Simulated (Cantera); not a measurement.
Cantera run, input and output.

```python
import numpy as np
import cantera as ct

gas = ct.Solution("gri30.yaml")
gas.TPX = 550, 1000000, {'C2H4': 1, 'O2': 3.33, 'N2': 12.5}
inlet = ct.Reservoir(gas, clone=True)
gas.equilibrate("HP")  # start burning
reactor = ct.IdealGasConstPressureReactor(gas, energy="on", clone=False)
exhaust = ct.Reservoir(gas, clone=True)
tau = [0.38, 0.16, 0.066, 0.028, 0.012, 0.0048, 0.002, 0.00085, 0.00035, 0.00015, 6.2e-05, 2.6e-05][0]
for a, b in ((inlet, reactor), (reactor, exhaust)):
    ct.MassFlowController(a, b, mdot=lambda t: reactor.mass / tau)
net = ct.ReactorNet([reactor])
show = ['C2H4', 'O2', 'HCN', 'CH2O', 'CO2', 'CH4']

rows = []
print(f"{'tau/s':>10s}{'T/K':>9s}" + "".join(f"{s:>11s}" for s in show))
for tau in [0.38, 0.16, 0.066, 0.028, 0.012, 0.0048, 0.002, 0.00085, 0.00035, 0.00015, 6.2e-05, 2.6e-05]:
    net.initial_time = 0.0
    net.advance(30 * tau)
    before = gas.X
    net.advance(40 * tau)
    drift = np.max(np.abs(gas.X - before) / (gas.X + 1e-9))
    rows.append([gas.T, *gas[show].X, drift])
    print(f"{tau:10.3e}{gas.T:9.1f}" + "".join(f"{x:11.3e}" for x in gas[show].X))
```

Result:

```
     tau/s      T/K       C2H4         O2        HCN       CH2O        CO2        CH4
 3.800e-01   2480.0  3.154e-08  1.971e-02  1.396e-08  4.321e-09  1.098e-01  1.486e-09
 1.600e-01   2480.2  7.470e-08  1.979e-02  3.230e-08  1.019e-08  1.098e-01  3.514e-09
 6.600e-02   2480.5  1.800e-07  1.996e-02  7.408e-08  2.456e-08  1.098e-01  8.436e-09
 2.800e-02   2480.9  4.190e-07  2.029e-02  1.562e-07  5.748e-08  1.097e-01  1.950e-08
 1.200e-02   2481.1  9.565e-07  2.084e-02  2.977e-07  1.324e-07  1.095e-01  4.393e-08
 4.800e-03   2479.3  2.301e-06  2.168e-02  5.216e-07  3.217e-07  1.090e-01  1.028e-07
 2.000e-03   2472.3  5.202e-06  2.269e-02  7.795e-07  7.303e-07  1.080e-01  2.218e-07
 8.500e-04   2455.9  1.111e-05  2.400e-02  1.030e-06  1.551e-06  1.060e-01  4.393e-07
 3.500e-04   2423.6  2.302e-05  2.595e-02  1.238e-06  3.172e-06  1.023e-01  8.225e-07
 1.500e-04   2375.3  4.403e-05  2.855e-02  1.389e-06  5.970e-06  9.713e-02  1.458e-06
 6.200e-05   2306.4  8.566e-05  3.212e-02  1.597e-06  1.138e-05  9.003e-02  2.870e-06
 2.600e-05   2219.5  1.722e-04  3.680e-02  1.976e-06  2.226e-05  8.118e-02  6.739e-06
```

Cantera simulation using GRI-Mech 3.0 (53 species, 325 reactions); the numbers are that mechanism's predictions, not measurements. GRI-Mech 3.0 was tuned for natural gas; its chemistry of ethylene as a main component is partial and can be far from experiment.
